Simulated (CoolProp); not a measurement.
The fluid at 298.15 K and 0.0471 MPa is throttled through a valve to 0.031 MPa with no heat exchange. The same conditions are run with several fluids, on thermodynamics alone (safety and materials aside).

The numbers come from the reference Helmholtz-energy equation of state of each fluid (n-pentane: Thol 2019; R1234ze(Z): Akasaka 2019; CF3OCH3 (HFE-143m): Akasaka 2012; chlorine: Thol 2021; isopentane: Lemmon 2006) in CoolProp.

| fluid | temperature change (K) | final density (kg/m³) |
|---|---|---|
| n-pentane | -0.5 | 0.918 |
| R1234ze(Z) | -0.6 | 1.45 |
| CF3OCH3 (HFE-143m) | -0.4 | 1.26 |
| chlorine | -0.5 | 0.892 |
| isopentane | -0.5 | 0.916 |
